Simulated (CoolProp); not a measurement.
A simple Rankine cycle with R1234ze(E): condensing at 329.15 K, boiler at 2.95 MPa, turbine inlet 419 K, turbine efficiency 0.6, pump efficiency 0.6, no recuperator. Each further row changes one setting.

The numbers come from the reference Helmholtz-energy equation of state, Thol 2016 in CoolProp.

```tsv
case	thermal efficiency (%)	net work (kJ/kg)	heat in (kJ/kg)	turbine exit temperature (K)	volume ratio over the turbine
as stated	4.9	10.7	218	390.6	2.75
condensing temperature 321.15 K	5.8	13.4	230	385.8	3.38
boiler pressure 2.06 MPa	3.3	7.53	229	403.4	1.83
turbine efficiency 0.5	3.9	8.44	218	392.7	2.77
```
